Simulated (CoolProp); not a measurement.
A single-stage vapour-compression cycle with the fluid: evaporating at 222.15 K (dew point), condensing at 247.15 K (bubble point), superheat 2 K, subcooling 5 K, compressor efficiency 0.85, no pressure losses. The same conditions are run with several fluids, on thermodynamics alone (safety and materials aside).

Values from CoolProp's reference Helmholtz-energy equation of state of each fluid (R1234yf: Lemmon 2022; R13: Platzer 1990; propane: Lemmon 2009; hydrogen sulfide: Lemmon 2006; isobutane: Bücker 2006; R1123: Akasaka 2020). The equations of Platzer and Polt are older, rougher fits.

```tsv
fluid	cooling COP	pressure ratio	discharge temperature (K)	refrigerating effect (kJ/kg)	volumetric capacity (kJ/m³)
R1234yf	7.11	3.34	(withheld)	169	(withheld)
R13	(withheld)	2.37	261.7	114	(withheld)
propane	7.11	2.91	265.2	(withheld)	642
hydrogen sulfide	6.86	2.78	299.5	497	1490
isobutane	(withheld)	3.52	260.7	(withheld)	179
R1123	6.99	2.78	(withheld)	193	1490
```

Question: Some entries are withheld; supply them.

Answer: 
- R1234yf, discharge temperature (K): 257.1
- R1234yf, volumetric capacity (kJ/m³): 374
- R13, cooling COP: 6.77
- R13, volumetric capacity (kJ/m³): 2880
- propane, refrigerating effect (kJ/kg): 392
- isobutane, cooling COP: 7.17
- isobutane, refrigerating effect (kJ/kg): 358
- R1123, discharge temperature (K): 266.0
